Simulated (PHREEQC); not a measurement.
## Nickel, zinc or cadmium bath

A solution holds 0.27 mol NiSO4 and 0.0019 mol FeSO4 per kg of water, at 53 °C. Closed to the air; pH follows from the charge balance.

Equilibrium calculation in PHREEQC: ion-association model, wateq4f.dat.

### Question
Give the saturation index SI = log(IAP/K) of Melanterite (FeSO4:7H2O), Morenosite (NiSO4:7H2O), before anything precipitates. Which could form?

### Answer
Melanterite -3.46; Morenosite -1.00. All of them are undersaturated. (pH 5.67.)

In wateq4f.dat the enthalpy of Ni(OH)2 has the wrong sign, so its saturation index can't be trusted away from 25 °C. Constants without temperature data keep their 25 °C values here.

A positive SI says that a solid can form, not how fast.
